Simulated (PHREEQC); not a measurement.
1 kg of water holding 0.06 mol/kgw MgSO4, 0.23 mol/kgw KCl, 0.0042 mol/kgw MgCl2 and 0.026 mol/kgw H3BO3 is evaporated at 25 °C; the solids stay in contact with the brine. The system is closed to CO2. Only these solids could form: Arcanite, Bischofite, Brucite, Carnallite, Epsomite, Hexahydrite, Kainite, Kieserite, Leonite, Misenite, Schoenite, Sylvite, Boric_acid,s, KB5O8:4H2O, K2B4O7:4H2O, MgCl2_4H2O.

The series has 25 steps of water left (kg), from 1 to 0.0066.

Computed with PHREEQC (Pitzer model, pitzer.dat).

Which solids form, in which order, and at which step of the series does each first stand?

Arcanite from water left = 0.09502 kg (pH 4.39), last present at water left = 0.02759 kg; Sylvite from water left = 0.04335 kg (pH 3.38); Schoenite from water left = 0.03544 kg (pH 3.16), last present at water left = 0.01351 kg; Boric_acid,s from water left = 0.02759 kg (pH 3.10); Leonite from water left = 0.01151 kg (pH 2.67); Kainite from water left = 0.0089 kg (pH 2.56).
